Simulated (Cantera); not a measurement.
Cantera with NASA thermochemical tables; ideal gases at 1 bar, condensed phases pure. Values are per mole of reaction as written; species without (g) are pure solids or liquids, kept so even where they would boil at 1 bar.

Q: Between 625 and 1075 K, where is each reaction favourable under standard conditions?
- Mg + Cl₂(g) → MgCl₂
- MgCl₂ → 2 Cl(g) + Mg

A: 
- Mg + Cl₂(g) → MgCl₂: ΔG° is -540 kJ at 625 K and -474 kJ at 1075 K; it stays negative (K > 1). ΔH° is -595 kJ and ΔS° -112 J/K at 1075 K.
- MgCl₂ → 2 Cl(g) + Mg: ΔG° is 714 kJ at 625 K and 596 kJ at 1075 K; it stays positive (K < 1). ΔH° is 844 kJ and ΔS° 231 J/K at 1075 K.
